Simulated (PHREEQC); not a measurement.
PHREEQC input (ion-association model, wateq4f.dat):

```
SOLUTION 1
  temp 20
  units mol/kgw
  pH 7 charge
  F 0.001096
  N(-3) 4e-05
  Si 2.1e-05
  Cl 2.3e-05
END
```

Output (species under 1e-10 mol/kgw left out):

```
Initial solution 1.

-----------------------------Solution composition------------------------------

	Elements           Molality       Moles

	Cl                2.300e-05   2.300e-05
	F                 1.096e-03   1.096e-03
	N(-3)             4.000e-05   4.000e-05
	Si                2.100e-05   2.100e-05

----------------------------Description of solution----------------------------

                                       pH  =   3.235      Charge balance
                                       pe  =   4.000
                        Activity of water  =   1.000
                 Ionic strength (mol/kgw)  =   6.389e-04
                       Mass of water (kg)  =   1.000e+00
                 Total alkalinity (eq/kg)  =  -1.079e-03
                       Temperature (°C)  =  20.00
                  Electrical balance (eq)  =  -1.643e-19
 Percent error, 100*(Cat-|An|)/(Cat+|An|)  =  -0.00
                               Iterations  =   9
                                  Total H  = 1.110138e+02
                                  Total O  = 5.550630e+01

----------------------------Distribution of species----------------------------

                                               Log       Log       Log    mole V
   Species          Molality    Activity  Molality  Activity     Gamma  cm³/mol

   H+              5.986e-04   5.825e-04    -3.223    -3.235    -0.012      0.00
   H2O             5.551e+01   1.000e+00     1.744    -0.000     0.000     18.05
Cl            2.300e-05
   Cl-             2.300e-05   2.235e-05    -4.638    -4.651    -0.012     (0)
F             1.096e-03
   F-              6.140e-04   5.967e-04    -3.212    -3.224    -0.012     (0)
   HF              4.767e-04   4.768e-04    -3.322    -3.322     0.000     (0)
   HF2-            1.077e-06   1.047e-06    -5.968    -5.980    -0.012     (0)
   H2F2            7.078e-07   7.079e-07    -6.150    -6.150     0.000     (0)
   SiF6-2          2.911e-07   2.600e-07    -6.536    -6.585    -0.049     (0)
N(-3)         4.000e-05
   NH4+            4.000e-05   3.888e-05    -4.398    -4.410    -0.012     (0)
Si            2.100e-05
   H4SiO4          2.071e-05   2.071e-05    -4.684    -4.684     0.000     (0)
   SiF6-2          2.911e-07   2.600e-07    -6.536    -6.585    -0.049     (0)

------------------------------Saturation indices-------------------------------

  Phase               SI** log IAP   log K(293 K,   1 atm)

  Chalcedony       -1.07     -4.68   -3.61  SiO2
  Cristobalite     -1.03     -4.68   -3.66  SiO2
  H2(g)           -14.47    -17.60   -3.13  H2
  H2O(g)           -1.64     -0.00    1.64  H2O
  NH3(g)          -12.45    -10.58    1.87  NH3
  O2(g)           -55.97    -58.83   -2.85  O2
  Quartz           -0.63     -4.68   -4.06  SiO2
  Silicagel        -1.61     -4.68   -3.07  SiO2
  SiO2(a)          -1.93     -4.68   -2.75  SiO2

**For a gas, SI = log10(fugacity). Fugacity = pressure * phi / 1 atm.
  For ideal gases, phi = 1.
```

Precipitation was switched off in this run. SiF6-2 is the database's only silicon fluoride. Rows of some solids may be left out of the saturation table. The pe isn't typed and stays at its default of 4, so the indices of metals, sulfur and redox gases mean little.
